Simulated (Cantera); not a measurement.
An adiabatic, constant-volume homogeneous reactor starts with 14.4 % CH₄, 18.0 % O₂, 67.6 % N₂, at 1075 K and 1.00 atm.

Computed with Cantera and GRI-Mech 3.0 (53 species, 325 reactions).

Predict: time of steepest temperature rise; temperature at 1.00 s; equilibrium temperature; x(O₂) at 1.00 s; x(H₂O₂) at 1.00 s; x(HO₂) at 1.00 s; x(OH) at 1.00 s; x(HCO) at 1.00 s; x(CH₂O) at 1.00 s.


```json
{
  "time_of_steepest_temperature_rise": "0.379 s",
  "temperature at 1.00 s": "2699 K",
  "equilibrium_temperature": "2699 K",
  "x(O₂) at 1.00 s": "0.000236 (gas-phase equilibrium 0.000236)",
  "x(H₂O₂) at 1.00 s": "4.34e-8 (gas-phase equilibrium 4.34e-8)",
  "x(HO₂) at 1.00 s": "2.33e-7 (gas-phase equilibrium 2.33e-7)",
  "x(OH) at 1.00 s": "0.00460 (gas-phase equilibrium 0.00460)",
  "x(HCO) at 1.00 s": "3.18e-7 (gas-phase equilibrium 3.18e-7)",
  "x(CH₂O) at 1.00 s": "1.05e-8 (gas-phase equilibrium 1.05e-8)"
}
```
